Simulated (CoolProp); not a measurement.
The fluid at 293.15 K and 7.34 MPa (liquid) is heated at constant pressure to 314.9 K. The same conditions are run with several fluids, on thermodynamics alone (safety and materials aside).

Values from CoolProp's reference Helmholtz-energy equation of state of each fluid (R1234ze(Z): Akasaka 2019; n-perfluorohexane: Gao 2022; R11: Jacobsen 1992; hexamethyldisiloxane (MM): Thol 2016; diethyl ether: Thol 2014).

Question: Rank R1234ze(Z), n-perfluorohexane, R11, hexamethyldisiloxane (MM), diethyl ether by heat (kJ/kg), highest first.

Answer: diethyl ether (50.6), hexamethyldisiloxane (MM) (41.3), R1234ze(Z) (27.5), n-perfluorohexane (22.7), R11 (19.0)

| fluid | final density (kg/m³) |
|---|---|
| R1234ze(Z) | 1210 |
| n-perfluorohexane | 1660 |
| R11 | 1460 |
| hexamethyldisiloxane (MM) | 754 |
| diethyl ether | 699 |
